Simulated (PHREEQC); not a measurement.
Dissolve 0.12 mol/kgw HCl, 0.26 mol/kgw ZnSO4 and 0.0063 mol/kgw NiSO4 at 25 °C. Closed to the air; pH follows from the charge balance.

Equilibrium calculation in PHREEQC: ion-association model, wateq4f.dat.

Task: Give the saturation index SI = log(IAP/K) of Morenosite (NiSO4:7H2O), Goslarite (ZnSO4:7H2O), before anything precipitates. Which could form?

Result: Morenosite -2.56; Goslarite -1.48. All of them are undersaturated. (pH 1.40.)

A positive SI says that a solid can form, not how fast.
